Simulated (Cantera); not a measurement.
Mixture: 12.8 % C2H4, 18.3 % O2, 68.8 % N2, at 0.500 bar, adiabatic and at constant volume. Ignition delay is the time to a rise of 400 K.

Computed with Cantera and GRI-Mech 3.0 (53 species, 325 reactions). GRI-Mech 3.0 was tuned for natural gas; its chemistry of ethylene as a main component is partial and can be far from experiment. Where the delays flatten at high temperature, the 400 K rule measures the pace of heat release, not the induction time.

**Question.** Predict: delay at 1073 K; delay at 1223 K; delay at 1373 K; delay at 1523 K; delay at 1673 K; apparent activation energy between 1598 and 1748 K.

**Answer.** 
```
Item                                                    Value
--------------------------------------------------  ---------
delay at 1073 K                                       20.5 ms
delay at 1223 K                                      0.376 ms
delay at 1373 K                                       91.0 µs
delay at 1523 K                                       43.7 µs
delay at 1673 K                                       26.2 µs
apparent activation energy between 1598 and 1748 K  69 kJ/mol
```
